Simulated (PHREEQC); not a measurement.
Arsenic or selenium liquor: speciation

A solution holds 0.0055 mol Na2SeO3, 0.053 mol NaOH and 0.097 mol CaCl2 per kg of water, at 25 °C. Closed to the air; pH follows from the charge balance.

Model: ion-association model, wateq4f.dat, run in PHREEQC.

Task: Give the saturation index SI = log(IAP/K) of Halite (NaCl), Portlandite (Ca(OH)2), CaSeO3 (CaSeO3), before anything precipitates. Which could form?

Result: Halite -3.80; Portlandite +0.40; CaSeO3 +1.17. Supersaturated: Portlandite, CaSeO3. (pH 12.42.)
